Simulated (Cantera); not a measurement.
Predominance diagram of Cu at 700 K against the partial pressures of O2 and F2 (log10, bar). Standard-state values (1 bar) from the NASA 1993 polynomials, evaluated with Cantera. Candidates: Cu(s), CuF2(s), CuO(s), Cu2O(s). Only these pure phases compete in this equilibrium. 

```
log p(F2) \ log p(O2)
        columns: -44, -41.4, -38.8, -36.2, -33.6, -31.1, -28.5, -25.9, -23.3, -20.7, -18.1, -15.5, -12.9, -10.4, -7.8, -5.2, -2.6, 0
      0  A A A A A A A A A A A A A A A A A A
   -4.1  A A A A A A A A A A A A A A A A A A
   -8.2  A A A A A A A A A A A A A A A A A A
  -12.3  A A A A A A A A A A A A A A A A A A
  -16.4  A A A A A A A A A A A A A A A A A A
  -20.5  A A A A A A A A A A A A A A A A A A
  -24.5  A A A A A A A A A A A A A A A A A A
  -28.6  A A A A A A A A A A A A A A A B B B
  -32.7  C C C C C C C C C C C D D D B B B B
  -36.8  C C C C C C C C C C C D D D B B B B
  -40.9  C C C C C C C C C C C D D D B B B B
    -45  C C C C C C C C C C C D D D B B B B
```

A: CuF2(s); B: CuO(s); C: Cu(s); D: Cu2O(s).
